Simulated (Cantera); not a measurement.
Source: NASA polynomial tables (part measured, part estimated), evaluated in Cantera. Values are per mole of reaction as written; species without (g) are pure solids or liquids, kept so even where they would boil at 1 bar.

2 CrN ⇌ Cr2N + N(g)

```tsv
T (K)	ΔH° (kJ)	ΔS° (J/K)	ΔG° (kJ)	log10 K
1073	581.9	141.8	429.7	-20.92
1123	582.2	142.1	422.6	-19.66
1173	582.6	142.4	415.5	-18.50
1223	583.0	142.8	408.4	-17.44
1273	…	…	…	…
1323	583.9	143.5	394.1	-15.56
1373	584.4	143.9	386.9	-14.72
1423	…	…	…	…
1473	585.5	144.6	372.4	-13.21
1523	…	…	…	…
```

**Question.** Complete the blanks.

**Answer.** 
- 1273, ΔH° (kJ): 583.4
- 1273, ΔS° (J/K): 143.1
- 1273, ΔG° (kJ): 401.2
- 1273, log10 K: -16.46
- 1423, ΔH° (kJ): 584.9
- 1423, ΔS° (J/K): 144.2
- 1423, ΔG° (kJ): 379.7
- 1423, log10 K: -13.94
- 1523, ΔH° (kJ): 586.1
- 1523, ΔS° (J/K): 145.1
- 1523, ΔG° (kJ): 365.2
- 1523, log10 K: -12.53
